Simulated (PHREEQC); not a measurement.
Brine (model solution)

Make-up at 20 °C: 0.37 mol Na2SO4, 0.086 mol SrCl2 and 0.51 mol NaCl per kg of water. It is in equilibrium with CO2 at log p = -3.4 (atm). Otherwise closed; pH follows from the charge balance.

Computed with PHREEQC (Pitzer model, pitzer.dat).

Precipitation was switched off in this run.

Q: What pH, density does the model give?

A: pH 5.74; density 1.074 g/cm³.

Q: In which forms is C present?

A: CO2 60 %, HCO3- 40 % of the C.

Examples of supersaturated solids here: Celestite. Others may be too. In brines, pH and single-ion activities rest on the MacInnes convention.
